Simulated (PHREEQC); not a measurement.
PHREEQC input (ion-association model, wateq4f.dat):

```
SOLUTION 1
  temp 25
  units mmol/kgw
  pH 7 charge
  K 1.2
  Si 0.013
END
```

Output (species under 1e-12 mol/kgw left out):

```
Initial solution 1.

-----------------------------Solution composition------------------------------

	Elements           Molality       Moles

	K                 1.200e-03   1.200e-03
	Si                1.300e-05   1.300e-05

----------------------------Description of solution----------------------------

                                       pH  =  11.057      Charge balance
                                       pe  =   4.000
                        Activity of water  =   1.000
                 Ionic strength (mol/kgw)  =   1.200e-03
                       Mass of water (kg)  =   1.000e+00
                 Total alkalinity (eq/kg)  =   1.200e-03
                       Temperature (°C)  =  25.00
                  Electrical balance (eq)  =  -8.674e-19
 Percent error, 100*(Cat-|An|)/(Cat+|An|)  =  -0.00
                               Iterations  =  10
                                  Total H  = 1.110137e+02
                                  Total O  = 5.550746e+01

----------------------------Distribution of species----------------------------

                                               Log       Log       Log    mole V
   Species          Molality    Activity  Molality  Activity     Gamma  cm³/mol

   OH-             1.188e-03   1.142e-03    -2.925    -2.942    -0.017     (0)
   H+              9.095e-12   8.765e-12   -11.041   -11.057    -0.016      0.00
   H2O             5.551e+01   1.000e+00     1.744    -0.000     0.000     18.07
K             1.200e-03
   K+              1.200e-03   1.154e-03    -2.921    -2.938    -0.017     (0)
Si            1.300e-05
   H3SiO4-         1.220e-05   1.173e-05    -4.914    -4.931    -0.017     (0)
   H4SiO4          6.972e-07   6.974e-07    -6.157    -6.157     0.000     (0)
   H2SiO4-2        1.061e-07   9.104e-08    -6.974    -7.041    -0.067     (0)

------------------------------Saturation indices-------------------------------

  Phase               SI** log IAP   log K(298 K,   1 atm)

  Chalcedony       -2.61     -6.16   -3.55  SiO2
  Cristobalite     -2.57     -6.16   -3.59  SiO2
  H2(g)           -30.11    -33.26   -3.15  H2
  H2O(g)           -1.51     -0.00    1.51  H2O
  O2(g)           -22.96    -25.85   -2.89  O2
  Quartz           -2.18     -6.16   -3.98  SiO2
  Silicagel        -3.14     -6.16   -3.02  SiO2
  SiO2(a)          -3.44     -6.16   -2.71  SiO2

**For a gas, SI = log10(fugacity). Fugacity = pressure * phi / 1 atm.
  For ideal gases, phi = 1.
```

This is a speciation only: nothing precipitates in the calculation. Species that the database lacks are ignored. Rows of some solids may be left out of the saturation table. The pe isn't typed and stays at its default of 4, so the indices of metals, sulfur and redox gases mean little.
